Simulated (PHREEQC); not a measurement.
Part of a PHREEQC output (ion-association model, wateq4f.dat) (species under 1e-09 mol/kgw left out):

```
Initial solution 1.

-----------------------------Solution composition------------------------------

	Elements           Molality       Moles

	Cs                5.800e-01   5.800e-01
	F                 7.700e-01   7.700e-01

----------------------------Description of solution----------------------------

                                       pH  =   3.829      Charge balance
                                       pe  =   4.000
                        Activity of water  =   0.979
                 Ionic strength (mol/kgw)  =   5.802e-01
                       Mass of water (kg)  =   1.000e+00
                 Total alkalinity (eq/kg)  =  -1.900e-01
                       Temperature (°C)  =  25.00
                  Electrical balance (eq)  =  -1.378e-12
 Percent error, 100*(Cat-|An|)/(Cat+|An|)  =  -0.00
                               Iterations  =   9
                                  Total H  = 1.112024e+02
                                  Total O  = 5.550622e+01

----------------------------Distribution of species----------------------------

                                               Log       Log       Log    mole V
   Species          Molality    Activity  Molality  Activity     Gamma  cm³/mol

   H+              1.953e-04   1.483e-04    -3.709    -3.829    -0.119      0.00
   H2O             5.551e+01   9.792e-01     1.744    -0.009     0.000     18.07
Cs            5.800e-01
   Cs+             5.800e-01   4.282e-01    -0.237    -0.368    -0.132     (0)
F             7.700e-01
   F-              4.654e-01   2.889e-01    -0.332    -0.539    -0.207     (0)
   HF2-            1.148e-01   7.123e-02    -0.940    -1.147    -0.207     (0)
   HF              5.622e-02   6.426e-02    -1.250    -1.192     0.058     (0)
   H2F2            9.414e-03   1.076e-02    -2.026    -1.968     0.058     (0)

------------------------------Saturation indices-------------------------------

  Phase               SI** log IAP   log K(298 K,   1 atm)

  H2(g)           -15.66    -18.81   -3.15  H2
  H2O(g)           -1.52     -0.01    1.51  H2O
  O2(g)           -51.89    -54.78   -2.89  O2

**For a gas, SI = log10(fugacity). Fugacity = pressure * phi / 1 atm.
  For ideal gases, phi = 1.
```

**Question.** What share of the F does its main species hold, and what mean charge does dissolved F carry?

**Answer.** F- holds 60 % of the F; over all its species the charge per F is -0.75.

No solid was allowed to form. Rows of some solids may be left out of the saturation table. The pe isn't typed and stays at its default of 4, so the indices of metals, sulfur and redox gases mean little.
